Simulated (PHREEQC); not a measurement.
Predominance of As at 25 °C: total As 0.002 mol/kgw, Br 0.00013, in an inert sodium salt; pH is set by adding NaOH or an inert acid, and the ionic strength runs from 0.11 to 0.26 mol/kgw over the map. No CO2 enters from the air. The second axis is pe, inside the stability field of water, with full redox equilibrium. Only these solids could form: Arsenolite, As_native.  Each point names the form that holds most of the As.

Equilibrium calculation in PHREEQC: ion-association model, wateq4f.dat.

### Question
At pe = 11, how does the predominant form change with pH (grid from 1 to 9, step 1)?

### Answer
H3AsO4 (aq) at pH 1 to 2; H2AsO4- at pH 3 to 6; HAsO4-2 at pH 7 to 9.

### Question
At pe = 5, how does the predominant form change with pH (grid from 1 to 13, step 1)?

### Answer
H3AsO3 (aq) at pH 1 to 3; H2AsO4- at pH 4 to 6; HAsO4-2 at pH 7 to 11; AsO4-3 at pH 12 to 13.

Phases and species missing from the database can't appear, and slow reactions may keep a real system off this map.  Bromine and chlorine redox is not in the database.
